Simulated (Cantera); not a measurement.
A closed system holds: 1 mol Si, 1.4 mol O2, a varied amount of N2, at 0.458 Torr.

These are equilibrium values from Cantera (NASA tables, ideal gas, pure condensed phases), not measurements of a reactor. Candidate condensed phases: Si, SiO2, Si2N2O, Si3N4; 16 gas species. The tables hold silica as quartz up to 1696 K and as liquid above; real silica turns to tridymite and cristobalite and melts near 1996 K. Equilibrium is a limit: real reactors are often held back by kinetics, nucleation or transport.

Stable condensed phases, one row left out:

```
T in K \ n(N2) in mol
          10  15  22  33  48  70 100 150 220 320 480
   1998    A   A   A   A   A   A   B   B   B   B   B
   1798    A   A   A   A   A   A   A   A   A   A   A
   1698    A   A   A   A   A   A   A   A   A   A   A
   1598    A   A   A   A   A   A   A   A   A   A   A
   1498    A   A   A   A   A   A   A   A   A   A   A
   1398    A   A   A   A   A   A   A   A   A   A   A
   1298    A   A   A   A   A   A   A   A   A   A   A
   1198    A   A   A   A   A   A   A   A   A   A   A
   1098    A   A   A   A   A   A   A   A   A   A   A
    998    A   A   A   A   A   A   A   A   A   A   A
```

A: SiO2; B: gas only.

Give the row for 1898 K.

10: SiO2; 15: SiO2; 22: SiO2; 33: SiO2; 48: SiO2; 70: SiO2; 100: SiO2; 150: SiO2; 220: SiO2; 320: SiO2; 480: gas only.
